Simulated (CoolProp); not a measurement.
A single-stage vapour-compression cycle with the fluid: evaporating at 260.15 K (dew point), condensing at 308.15 K (bubble point), superheat 10 K, subcooling 0 K, compressor efficiency 0.9, no pressure losses. The same conditions are run with several fluids, on thermodynamics alone (safety and materials aside).

The numbers come from the reference Helmholtz-energy equation of state of each fluid (CF3OCH3 (HFE-143m): Akasaka 2012; hydrogen sulfide: Lemmon 2006; R1132(E): Akasaka 2024; CH3F (R41): Lemmon 2006; n-perfluoropentane: Gao 2022; fluoroethane (R161): Wu 2012) in CoolProp.

Task: Rank CF3OCH3 (HFE-143m), hydrogen sulfide, R1132(E), CH3F (R41), n-perfluoropentane, fluoroethane (R161) by cooling COP, highest first.

Result: fluoroethane (R161) (3.90), CF3OCH3 (HFE-143m) (3.83), hydrogen sulfide (3.78), R1132(E) (3.63), n-perfluoropentane (3.42), CH3F (R41) (2.96)

```tsv
fluid	pressure ratio	discharge temperature (K)	refrigerating effect (kJ/kg)	volumetric capacity (kJ/m³)
CF3OCH3 (HFE-143m)	4.84	323.4	148	1100
hydrogen sulfide	3.70	384.3	391	4440
R1132(E)	3.99	341.8	190	3180
CH3F (R41)	3.41	364.8	245	6420
n-perfluoropentane	7.93	308.1	60.6	123
fluoroethane (R161)	4.33	344.0	303	1920
```

The compression ends wet for: n-perfluoropentane.
